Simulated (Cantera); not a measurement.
A perfectly stirred reactor is fed with CH₄ : H₂O = 1 : 0.6 (molar parts), at 10.0 bar; it is held at 1775 K, and followed from long to short residence time.

Detailed kinetics in Cantera: GRI-Mech 3.0 (53 species, 325 reactions). GRI-Mech 3.0 stops at C3 and has no aromatics, soot or wall deposition, so with more carbon than oxygen in the feed, carbon stays in small species such as C2H2 where larger ones or solid carbon would form.

**Question.** What does this change do: pressure from 10.0 bar to 113 Torr?

**Answer.** 
```json
[
 {"quantity": "x(CH₄) at τ = 2.30 s", "before": "0.0745", "after": "0.0202"},
 {"quantity": "x(H₂O) at τ = 2.30 s", "before": "0.0207", "after": "0.0604"},
 {"quantity": "x(CO₂) at τ = 2.30 s", "before": "0.00150", "after": "0.00317"},
 {"quantity": "x(H₂O₂) at τ = 2.30 s", "before": "<1e-12", "after": "<1e-12"},
 {"quantity": "x(CH₂CO) at τ = 2.30 s", "before": "3.70e-6", "after": "1.33e-5"},
 {"quantity": "x(CH₄) at τ = 63.0 ms", "before": "0.106", "after": "0.109"},
 {"quantity": "x(H₂O) at τ = 63.0 ms", "before": "0.146", "after": "0.225"},
 {"quantity": "x(CO₂) at τ = 63.0 ms", "before": "0.00550", "after": "0.00189"},
 {"quantity": "x(H₂O₂) at τ = 63.0 ms", "before": "1.25e-12", "after": "1.98e-12"},
 {"quantity": "x(CH₂CO) at τ = 63.0 ms", "before": "2.34e-5", "after": "8.31e-5"}
]
```
